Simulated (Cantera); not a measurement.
Input (Python, Cantera) and output of one run.

```python
import numpy as np
import cantera as ct

gas_names = """
    C CF CF2 CF3 CF4 CH CHF3 CH2 CH2F2 CH3 CH3F CH4 C2 C2F2 C2F4 C2H C2HF C2H2,acetylene C2H2,vinylidene
    C2H3,vinyl C2H4 C2H5 C2H6 C3 C3H3,propargyl C3H4,allene C3H4,propyne C3H4,cyclo- C3H5,allyl
    C3H6,propylene C3H6,cyclo- C3H7,n-propyl C3H7,i-propyl C3H8 C4 C4H2 C4H4,1,3-cyclo- C4H6,butadiene
    C4H6,2-butyne C4H6,cyclo- C4H8,1-butene C4H8,cis2-buten C4H8,tr2-butene C4H8,isobutene C4H8,cyclo-
    C4H9,n-butyl C4H9,i-butyl C4H9,s-butyl C4H9,t-butyl C4H10,isobutane C4H10,n-butane C5 C5H6,1,3cyclo-
    C5H8,cyclo- C5H10,1-pentene C5H10,cyclo- C5H11,pentyl C5H11,t-pentyl C5H12,n-pentane C5H12,i-pentane
    CH3C(CH3)2CH3 C6H2 C6H5,phenyl C6H6 C6H10,cyclo- C6H12,1-hexene C6H12,cyclo- C6H13,n-hexyl
    C7H7,benzyl C7H8 C7H14,1-heptene C7H15,n-heptyl C7H16,n-heptane C8H8,styrene C8H10,ethylbenz
    C8H16,1-octene C8H17,n-octyl C8H18,isooctane C8H18,n-octane C9H19,n-nonyl C10H8,naphthale
    C10H21,n-decyl C12H9,o-bipheny C12H10,bipheny F F2 H HF H2 H2F2 H3F3 H4F4 H5F5 H6F6 H7F7
""".split()
cond_names = """
    C(gr) C6H6(L) C7H8(L) C8H18(L),n-octa
""".split()


def load(file, names, dense=False):
    # The tables refer to 1 bar. Condensed volumes are neglected.
    table = {s.name: s for s in ct.Species.list_from_file(file)}
    out = []
    for n in names:
        d = dict(table[n].input_data)
        d["thermo"] = dict(d["thermo"], **{"reference-pressure": 1e5})
        if dense:
            d["equation-of-state"] = {"model": "constant-volume", "density": "1e6 g/cm^3"}
        out.append(ct.Species.from_dict(d))
    return out


gas = ct.Solution(thermo="ideal-gas", species=load("nasa_gas.yaml", gas_names))
cond = {s.name: ct.Solution(thermo="fixed-stoichiometry", species=[s], name=s.name)
        for s in load("nasa_condensed.yaml", cond_names, dense=True)}
atoms = {
    'CF4': {'C': 1, 'F': 4},
    'F2': {'F': 2},
    'H2': {'H': 2},
}
top_T = {'C(gr)': 4500}  # K; cautious upper limits of use, not melting points


def equilibrate(T, P, feed):
    n = {}
    for name, mol in feed.items():
        for a, k in atoms[name].items():
            n[a] = n.get(a, 0.0) + k * mol
    gas.TPX = T, P, n
    mass = sum(n.values()) * gas.mean_molecular_weight
    gas.equilibrate("TP")
    valid = [c for c in cond.values() if c.min_temp <= T <= top_T.get(c.name, c.max_temp)]
    mix = ct.Mixture([(gas, mass / gas.mean_molecular_weight)] + [(c, 0.0) for c in valid])
    mix.T, mix.P = T, P
    mix.equilibrate("TP", solver="vcs", rtol=1e-11, max_steps=5000)
    return mix


results = []
feed = {'CF4': 1, 'F2': 0.54, 'H2': 8.5}  # mol
P = 2800  # Pa
for T in [1625, 1700, 1775, 1850, 1925, 2000, 2075, 2150, 2225, 2300, 2375, 2450, 2525]:
    mix = equilibrate(T, P, feed)
    results.append((T, P, feed, dict(zip(mix.species_names, mix.species_moles))))
    x = sorted(zip(gas.X, gas.species_names), reverse=True)
    print(f"T = {T:g} K  P = {P:g} Pa  gas = {mix.phase_moles(0):.4g} mol")
    print("   x: " + "  ".join(f"{s} {v:.3e}" for v, s in x if v > 1e-06))
    print("   condensed (mol): " + ("  ".join(f"{mix.phase(i).name} {mix.phase_moles(i):.4g}"
          for i in range(1, mix.n_phases) if mix.phase_moles(i) > 1e-12) or "none"))
```

It prints:

```
T = 1625 K  P = 2800 Pa  gas = 11.04 mol
   x: H2 5.396e-01  HF 4.601e-01  H 3.097e-04  C2H2,acetylene 1.919e-05  CH4 1.199e-05
   condensed (mol): C(gr) 0.9994
T = 1700 K  P = 2800 Pa  gas = 11.04 mol
   x: H2 5.393e-01  HF 4.600e-01  H 6.467e-04  C2H2,acetylene 3.959e-05  CH4 8.920e-06
   condensed (mol): C(gr) 0.999
T = 1775 K  P = 2800 Pa  gas = 11.05 mol
   x: H2 5.388e-01  HF 4.599e-01  H 1.270e-03  C2H2,acetylene 7.672e-05  CH4 6.805e-06
   condensed (mol): C(gr) 0.9982
T = 1850 K  P = 2800 Pa  gas = 11.05 mol
   x: H2 5.379e-01  HF 4.596e-01  H 2.361e-03  C2H2,acetylene 1.407e-04  CH4 5.303e-06
   condensed (mol): C(gr) 0.9968
T = 1925 K  P = 2800 Pa  gas = 11.06 mol
   x: H2 5.364e-01  HF 4.592e-01  H 4.184e-03  C2H2,acetylene 2.456e-04  CH4 4.208e-06  F 1.073e-06
   condensed (mol): C(gr) 0.9945
T = 2000 K  P = 2800 Pa  gas = 11.08 mol
   x: H2 5.340e-01  HF 4.585e-01  H 7.102e-03  C2H2,acetylene 4.102e-04  CH4 3.389e-06  F 2.507e-06
   condensed (mol): C(gr) 0.9909
T = 2075 K  P = 2800 Pa  gas = 11.1 mol
   x: H2 5.303e-01  HF 4.575e-01  H 1.159e-02  C2H2,acetylene 6.579e-04  F 5.515e-06  CH4 2.759e-06  CH3 1.181e-06
   condensed (mol): C(gr) 0.9853
T = 2150 K  P = 2800 Pa  gas = 11.14 mol
   x: H2 5.248e-01  HF 4.559e-01  H 1.826e-02  C2H2,acetylene 1.017e-03  F 1.150e-05  CH4 2.264e-06  CH3 1.523e-06  C2H 1.062e-06
   condensed (mol): C(gr) 0.9772
T = 2225 K  P = 2800 Pa  gas = 11.2 mol
   x: H2 5.169e-01  HF 4.537e-01  H 2.783e-02  C2H2,acetylene 1.516e-03  F 2.284e-05  C2H 3.029e-06  CH3 1.914e-06  CH4 1.865e-06  C4H2 1.814e-06
   condensed (mol): C(gr) 0.9658
T = 2300 K  P = 2800 Pa  gas = 11.27 mol
   x: H2 5.060e-01  HF 4.506e-01  H 4.114e-02  C2H2,acetylene 2.187e-03  F 4.348e-05  C2H 8.030e-06  C4H2 3.869e-06  CH3 2.344e-06  CH4 1.535e-06
   condensed (mol): C(gr) 0.9502
T = 2375 K  P = 2800 Pa  gas = 11.38 mol
   x: H2 4.913e-01  HF 4.464e-01  H 5.907e-02  C2H2,acetylene 3.051e-03  F 7.964e-05  C2H 1.991e-05  C4H2 7.786e-06  CH3 2.794e-06  C3 2.283e-06  CF 1.732e-06  C2H2,vinylidene 1.522e-06  CH4 1.256e-06
   condensed (mol): C(gr) 0.9296
T = 2450 K  P = 2800 Pa  gas = 11.52 mol
   x: H2 4.722e-01  HF 4.410e-01  H 8.250e-02  C2H2,acetylene 4.119e-03  F 1.410e-04  C2H 4.638e-05  C4H2 1.481e-05  C3 8.021e-06  CF 3.934e-06  CH3 3.233e-06  C 2.947e-06  C2H2,vinylidene 2.701e-06  CH2 1.152e-06  CH4 1.017e-06
   condensed (mol): C(gr) 0.9028
T = 2525 K  P = 2800 Pa  gas = 11.7 mol
   x: H2 4.481e-01  HF 4.340e-01  H 1.121e-01  C2H2,acetylene 5.380e-03  F 2.421e-04  C2H 1.019e-04  C4H2 2.670e-05  C3 2.609e-05  CF 8.530e-06  C 8.353e-06  C2H2,vinylidene 4.559e-06  CH3 3.626e-06  C2 2.415e-06  CH2 1.894e-06  CH 1.067e-06
   condensed (mol): C(gr) 0.8691
```

Method: chemical equilibrium by Gibbs-energy minimisation in Cantera with the NASA 1993 tables (ideal gas, pure condensed phases).
